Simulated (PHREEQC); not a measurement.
Predominance of As at 40 °C: total As 4e-08 mol/kgw, in an inert sodium salt; pH is set by adding NaOH or an inert acid, and the ionic strength runs from 0.010 to 0.46 mol/kgw over the map. No CO2 enters from the air. The second axis is pe, inside the stability field of water, with full redox equilibrium. Only these solids could form: Arsenolite, As_native.  Each point names the form that holds most of the As.

Computed with PHREEQC (ion-association model, wateq4f.dat).

Question: At pe = -8.5, how does the predominant form change with pH (grid from 9 to 13, step 1)?

Answer: As_native (solid) at pH 9; H2AsO3- at pH 10 to 11; AsO4-3 at pH 12 to 13.

Question: At pe = 14, how does the predominant form change with pH (grid from 1 to 5, step 1)?

Answer: H3AsO4 (aq) at pH 1 to 2; H2AsO4- at pH 3 to 5.

Phases and species missing from the database can't appear, and slow reactions may keep a real system off this map. Away from 25 °C the constants follow the database's enthalpies or fits; those with neither stay at their 25 °C values.
